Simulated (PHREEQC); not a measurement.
PHREEQC input (ion-association model, phreeqc.dat):

```
SOLUTION 1
  temp 25
  units mmol/kgw
  pH 7 charge
  C(4) 37
  K 74.76
  P 0.76
END
```

Output:

```
Initial solution 1.

-----------------------------Solution composition------------------------------

	Elements           Molality       Moles

	C(4)              3.700e-02   3.700e-02
	K                 7.476e-02   7.476e-02
	P                 7.600e-04   7.600e-04

----------------------------Description of solution----------------------------

                                       pH  =  11.119      Charge balance
                                       pe  =   4.000
    Specific Conductance (µS/cm,  25°C)  = 8374
                        Density (g/cm³)  =   1.00166
                               Volume (L)  =   1.00358
                        Activity of water  =   0.998
                 Ionic strength (mol/kgw)  =   1.101e-01
                       Mass of water (kg)  =   1.000e+00
                 Total alkalinity (eq/kg)  =   7.400e-02
                       Total CO2 (mol/kg)  =   3.700e-02
                       Temperature (°C)  =  25.00
                  Electrical balance (eq)  =  -1.063e-11
 Percent error, 100*(Cat-|An|)/(Cat+|An|)  =  -0.00
                               Iterations  =   9
                                  Total H  = 1.110175e+02
                                  Total O  = 5.562202e+01

----------------------------Distribution of species----------------------------

                                               Log       Log       Log    mole V
   Species          Molality    Activity  Molality  Activity     Gamma  cm³/mol

   OH-             1.762e-03   1.329e-03    -2.754    -2.877    -0.122     -3.71
   H+              9.256e-12   7.603e-12   -11.034   -11.119    -0.085      0.00
   H2O             5.551e+01   9.981e-01     1.744    -0.001     0.000     18.07
C(4)          3.700e-02
   CO3-2           3.433e-02   1.287e-02    -1.464    -1.890    -0.426     -4.09
   HCO3-           2.667e-03   2.087e-03    -2.574    -2.681    -0.107     25.22
   CO2             3.485e-08   3.574e-08    -7.458    -7.447     0.011     34.43
   (CO2)2          2.286e-17   2.345e-17   -16.641   -16.630     0.011     68.87
H(0)          7.980e-34
   H2              3.990e-34   4.093e-34   -33.399   -33.388     0.011     28.61
K             7.476e-02
   K+              7.473e-02   5.658e-02    -1.127    -1.247    -0.121      9.25
   KHPO4-          3.005e-05   2.352e-05    -4.522    -4.629    -0.107     38.52
O(0)          4.834e-26
   O2              2.417e-26   2.479e-26   -25.617   -25.606     0.011     30.40
P             7.600e-04
   HPO4-2          5.846e-04   2.132e-04    -3.233    -3.671    -0.438      7.84
   PO4-3           1.453e-04   1.264e-05    -3.838    -4.898    -1.061    -20.80
   KHPO4-          3.005e-05   2.352e-05    -4.522    -4.629    -0.107     38.52
   H2PO4-          3.336e-08   2.610e-08    -7.477    -7.583    -0.107     33.61
   H3PO4           2.849e-17   2.922e-17   -16.545   -16.534     0.011     47.41

------------------------------Saturation indices-------------------------------

  Phase               SI** log IAP   log K(298 K,   1 atm)

  CO2(g)           -5.98     -7.45   -1.47  CO2
  H2(g)           -30.29    -33.39   -3.10  H2
  H2O(g)           -1.50     -0.00    1.50  H2O
  O2(g)           -22.71    -25.61   -2.89  O2

**For a gas, SI = log10(fugacity). Fugacity = pressure * phi / 1 atm.
  For ideal gases, phi = 1.
```

Precipitation was switched off in this run. Species that the database lacks are ignored. Rows of some solids may be left out of the saturation table. The pe isn't typed and stays at its default of 4, so the indices of metals, sulfur and redox gases mean little.
